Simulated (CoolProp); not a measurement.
The fluid at 374.06 K and 0.953 MPa is throttled through a valve to 0.249 MPa with no heat exchange. The same conditions are run with several fluids, on thermodynamics alone (safety and materials aside).

Values from CoolProp's reference Helmholtz-energy equation of state of each fluid (R407C: Lemmon 2003; C3F8 (R218): Lemmon 2006; R1234ze(E): Thol 2016; chlorine: Thol 2021; R236EA: Rui 2013). Blends and air are pseudo-pure fits.

Q: Rank R407C, C3F8 (R218), R1234ze(E), chlorine, R236EA by temperature change (K), highest first.

A: C3F8 (R218) (-4.8), R407C (-7.1), R1234ze(E) (-7.8), R236EA (-9.3), chlorine (-12.5)

| fluid | final density (kg/m³) |
|---|---|
| R407C | 7.17 |
| C3F8 (R218) | 15.6 |
| R1234ze(E) | 9.60 |
| chlorine | 5.97 |
| R236EA | 13.0 |
